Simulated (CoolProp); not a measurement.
A single-stage vapour-compression cycle with the fluid: evaporating at 298.15 K (dew point), condensing at 356.15 K (bubble point), superheat 10 K, subcooling 5 K, compressor efficiency 0.75, no pressure losses. The same conditions are run with several fluids, on thermodynamics alone (safety and materials aside).

Values from CoolProp's reference Helmholtz-energy equation of state of each fluid (R11: Jacobsen 1992; R1234yf: Lemmon 2022; isohexane: Lemmon 2006; benzene: Thol 2012; R21: Platzer 1990; trans-2-butene: Lemmon 2005). The equations of Platzer and Polt are older, rougher fits.

```tsv
fluid	cooling COP	pressure ratio	discharge temperature (K)	refrigerating effect (kJ/kg)	volumetric capacity (kJ/m³)
R11	3.25	5.30	___	139	815
R1234yf	___	3.92	368.6	73.6	2630
isohexane	3.06	7.03	356.2	239	___
benzene	3.37	8.73	392.6	___	136
R21	3.21	5.04	404.5	179	1370
trans-2-butene	3.03	4.53	___	266	1460
```

Problem. Fill in the missing entries.

Solution. 
- R11, discharge temperature (K): 385.5
- R1234yf, cooling COP: 2.24
- isohexane, volumetric capacity (kJ/m³): 231
- benzene, refrigerating effect (kJ/kg): 348
- trans-2-butene, discharge temperature (K): 371.9

The compression ends wet for: isohexane.
